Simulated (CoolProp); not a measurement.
A single-stage vapour-compression cycle with the fluid: evaporating at 312.15 K (dew point), condensing at 334.15 K (bubble point), superheat 2 K, subcooling 2 K, compressor efficiency 0.8, no pressure losses. The same conditions are run with several fluids, on thermodynamics alone (safety and materials aside).

Values from CoolProp's reference Helmholtz-energy equation of state of each fluid (1,2-dichloroethane: Thol 2015; neopentane: Lemmon 2006; isopentane: Lemmon 2006; tetrahydrofuran: Fiedler 2023; R407C: Lemmon 2003; R1234ze(Z): Akasaka 2019). Blends and air are pseudo-pure fits.

```
fluid               cooling COP  pressure ratio  discharge temperature (K)  refrigerating effect (kJ/kg)  volumetric capacity (kJ/m³)
------------------  -----------  --------------  -------------------------  ----------------------------  ---------------------------
1,2-dichloroethane         10.9            2.39                      349.5                           323                          244
neopentane                 10.2            1.80                      334.1                           246                         1950
isopentane                 10.4            1.91                      334.2                           290                         1240
tetrahydrofuran            10.8            2.22                      346.2                           402                          435
R407C                      7.37            1.89                      349.8                           134                         8700
R1234ze(Z)                 10.4            1.89                      338.5                           172                         2340
```

The compression ends wet for: neopentane; isopentane.
